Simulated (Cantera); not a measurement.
Predominance diagram of Sr at 1375 K against the partial pressures of O2 and Cl2 (log10, bar). Cantera with NASA thermochemical tables; ideal gases at 1 bar, condensed phases pure. Candidates: Sr(l), SrCl2(l), SrO(s). Only these pure phases compete in this equilibrium. Not in the tables: the peroxide, oxide halides.

### Question
Which phase is stable at these pairs, and which metal-bearing vapour leads over it? (-9.5, -20.1); (-6.1, -6.7); (-1.4, -22); (-13, -6.7); (-6.8, -12.4); (-13.6, -12.4); (-8.9, 1)

### Answer
```
log p(O2)  log p(Cl2)     phase  chief vapour  log p (bar)
---------  ----------  --------  ------------  -----------
-9.5            -20.1    SrO(s)         SrCl2        -13.1
-6.1             -6.7  SrCl2(l)         SrCl2         -4.3
-1.4              -22    SrO(s)           SrO        -13.5
-13              -6.7  SrCl2(l)         SrCl2         -4.3
-6.8            -12.4    SrO(s)         SrCl2         -6.7
-13.6           -12.4  SrCl2(l)         SrCl2         -4.3
-8.9                1  SrCl2(l)         SrCl2         -4.3
```
